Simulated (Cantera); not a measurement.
Reactions in the system N-O-Zr

Source: NASA polynomial tables (part measured, part estimated), evaluated in Cantera. Values are per mole of reaction as written; species without (g) are pure solids or liquids, kept so even where they would boil at 1 bar. ZrN: taken at fixed stoichiometry.

2 NO2(g) + Zr ⇌ 2 NO(g) + ZrO2(g)

```tsv
T (K)	ΔH° (kJ)	ΔS° (J/K)	ΔG° (kJ)	log10 K	condensed phases
525	-171.6	177.4	-264.7	26.34	Zr(α)
625	-171.9	176.8	-282.4	23.60	Zr(α)
725	-172.5	175.9	-300.1	21.62	Zr(α)
825	-173.4	174.8	-317.6	20.11	Zr(α)
925	-174.4	173.7	-335.0	18.92	Zr(α)
1025	-175.6	172.4	-352.3	17.95	Zr(α)
1125	-177.1	171.1	-369.5	17.16	Zr(α)
1225	-182.2	166.6	-386.2	16.47	Zr(β)
```

2 Zr + 2 NO(g) ⇌ 2 ZrN + O2(g)

```tsv
T (K)	ΔH° (kJ)	ΔS° (J/K)	ΔG° (kJ)	log10 K	condensed phases
525	-911.4	-212.5	-799.9	79.58	Zr(α), ZrN(s)
625	-910.1	-210.3	-778.7	65.08	Zr(α), ZrN(s)
725	-908.8	-208.3	-757.8	54.60	Zr(α), ZrN(s)
825	-907.6	-206.7	-737.0	46.66	Zr(α), ZrN(s)
925	-906.5	-205.5	-716.4	40.46	Zr(α), ZrN(s)
1025	-905.5	-204.4	-695.9	35.46	Zr(α), ZrN(s)
1125	-904.5	-203.5	-675.5	31.36	Zr(α), ZrN(s)
1225	-910.9	-209.2	-654.6	27.91	Zr(β), ZrN(s)
```
